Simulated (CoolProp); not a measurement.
A single-stage vapour-compression cycle with R1123: evaporating at 279.15 K (dew point), condensing at 314.15 K (bubble point), superheat 10 K, subcooling 8 K, compressor efficiency 0.7, no pressure losses. Each further row changes one setting.

Computed with CoolProp (reference Helmholtz-energy equation of state, Akasaka 2020).

```csv
case,cooling COP,pressure ratio,discharge temperature (K),refrigerating effect (kJ/kg),volumetric capacity (kJ/m³)
as stated,4.38,2.40,340.0,132,7100
evaporating temperature 284.15 K,5.32,2.09,337.6,134,8310
condensing temperature 309.15 K,5.36,2.14,333.0,140,7560
subcooling 13 K,4.67,2.40,340.0,141,7580
superheat 20 K,4.40,2.40,350.1,142,7180
compressor efficiency 0.6,3.75,2.40,344.0,132,7100
```
